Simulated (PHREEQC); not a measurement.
Part of a PHREEQC output (ion-association model, phreeqc.dat) (species under 1e-09 mol/kgw left out):

```
Initial solution 1.

-----------------------------Solution composition------------------------------

	Elements           Molality       Moles

	B                 2.200e-03   2.200e-03
	Cl                1.410e-03   1.410e-03
	Cu(2)             1.100e-03   1.100e-03
	F                 8.800e-03   8.800e-03
	Fe(3)             4.700e-04   4.700e-04
	N(5)              4.200e-03   4.200e-03

----------------------------Description of solution----------------------------

                                       pH  =   2.417      Charge balance
                                       pe  =   4.000
    Specific Conductance (µS/cm,  63°C)  = 3741
                        Density (g/cm³)  =   0.98205
                               Volume (L)  =   1.01899
                        Activity of water  =   1.000
                 Ionic strength (mol/kgw)  =   7.751e-03
                       Mass of water (kg)  =   1.000e+00
                 Total alkalinity (eq/kg)  =  -1.174e-02
                       Temperature (°C)  =  63.00
                  Electrical balance (eq)  =   7.331e-15
 Percent error, 100*(Cat-|An|)/(Cat+|An|)  =   0.00
                               Iterations  =  18
                                  Total H  = 1.110268e+02
                                  Total O  = 5.552388e+01

----------------------------Distribution of species----------------------------

                                               Log       Log       Log    mole V
   Species          Molality    Activity  Molality  Activity     Gamma  cm³/mol

   H+              4.183e-03   3.831e-03    -2.378    -2.417    -0.038      0.00
   H2O             5.551e+01   9.997e-01     1.744    -0.000     0.000     18.35
B             2.200e-03
   H3BO3           1.617e-03   1.620e-03    -2.791    -2.791     0.001     41.19
   BF4-            4.414e-04   3.996e-04    -3.355    -3.398    -0.043     (0)
   BF2(OH)2-       7.203e-05   6.521e-05    -4.142    -4.186    -0.043     (0)
   BF3OH-          6.948e-05   6.291e-05    -4.158    -4.201    -0.043     (0)
   BF(OH)3-        4.311e-07   3.903e-07    -6.365    -6.409    -0.043     (0)
Cl            1.410e-03
   Cl-             1.396e-03   1.262e-03    -2.855    -2.899    -0.044     18.05
   CuCl+           1.442e-05   1.305e-05    -4.841    -4.884    -0.043     -5.65
   CuCl2           1.272e-08   1.274e-08    -7.896    -7.895     0.001     59.52
   FeCl+2          1.408e-09   9.547e-10    -8.852    -9.020    -0.169     (0)
Cu(2)         1.100e-03
   Cu+2            1.077e-03   7.376e-04    -2.968    -3.132    -0.164    -27.32
   CuCl+           1.442e-05   1.305e-05    -4.841    -4.884    -0.043     -5.65
   CuF+            8.589e-06   7.776e-06    -5.066    -5.109    -0.043     (0)
   CuCl2           1.272e-08   1.274e-08    -7.896    -7.895     0.001     59.52
   CuOH+           2.126e-09   1.925e-09    -8.672    -8.716    -0.043     (0)
F             8.800e-03
   HF              5.071e-03   5.080e-03    -2.295    -2.294     0.001     13.62
   F-              4.705e-04   4.253e-04    -3.327    -3.371    -0.044     -1.83
   BF4-            4.414e-04   3.996e-04    -3.355    -3.398    -0.043     (0)
   FeF2+           2.704e-04   2.454e-04    -3.568    -3.610    -0.042     (0)
   FeF3            1.851e-04   1.854e-04    -3.733    -3.732     0.001     (0)
   BF2(OH)2-       7.203e-05   6.521e-05    -4.142    -4.186    -0.043     (0)
   BF3OH-          6.948e-05   6.291e-05    -4.158    -4.201    -0.043     (0)
   FeF+2           1.431e-05   9.707e-06    -4.844    -5.013    -0.169     (0)
   HF2-            1.049e-05   9.500e-06    -4.979    -5.022    -0.043     22.65
   CuF+            8.589e-06   7.776e-06    -5.066    -5.109    -0.043     (0)
   BF(OH)3-        4.311e-07   3.903e-07    -6.365    -6.409    -0.043     (0)
Fe(3)         4.700e-04
   FeF2+           2.704e-04   2.454e-04    -3.568    -3.610    -0.042     (0)
   FeF3            1.851e-04   1.854e-04    -3.733    -3.732     0.001     (0)
   FeF+2           1.431e-05   9.707e-06    -4.844    -5.013    -0.169     (0)
   FeOH+2          1.554e-07   1.054e-07    -6.808    -6.977    -0.169     (0)
   Fe(OH)2+        3.601e-08   3.271e-08    -7.444    -7.485    -0.042     (0)
   Fe+3            1.900e-08   8.603e-09    -7.721    -8.065    -0.344     (0)
   FeCl+2          1.408e-09   9.547e-10    -8.852    -9.020    -0.169     (0)
N(5)          4.200e-03
   NO3-            4.200e-03   3.791e-03    -2.377    -2.421    -0.044     31.75

------------------------------Saturation indices-------------------------------

  Phase               SI** log IAP   log K(336 K,   1 atm)

  Fe(OH)3(a)       -5.71     -0.82    4.89  Fe(OH)3
  Goethite          1.38     -0.82   -2.20  FeOOH
  H2(g)           -12.99    -16.13   -3.14  H2
  H2O(g)           -0.65     -0.00    0.65  H2O
  Hematite          4.93     -1.63   -6.56  Fe2O3
  O2(g)           -46.17    -49.24   -3.07  O2

**For a gas, SI = log10(fugacity). Fugacity = pressure * phi / 1 atm.
  For ideal gases, phi = 1.
```

Task: What share of the Cl does its main species hold, and what mean charge does dissolved Cl carry?

Result: Cl- holds 99 % of the Cl; over all its species the charge per Cl is -0.98.

No solid was allowed to form. Examples of supersaturated solids here: Hematite (slow to form), Goethite (slow to form). Others may be too. At this temperature some constants are extrapolated from 25 °C, and those without enthalpy data are left unchanged. Real BF4- forms and hydrolyses slowly; the run takes it at equilibrium. Fluoro complexes past AlF4- and FeF3 are missing from the database. Rows of some solids may be left out of the saturation table. The pe isn't typed and stays at its default of 4, so the indices of metals, sulfur and redox gases mean little. The printed conductance leaves out ions that have no diffusion coefficient in the database. Solids whose constants lack an enthalpy keep their 25 °C log K in the table.
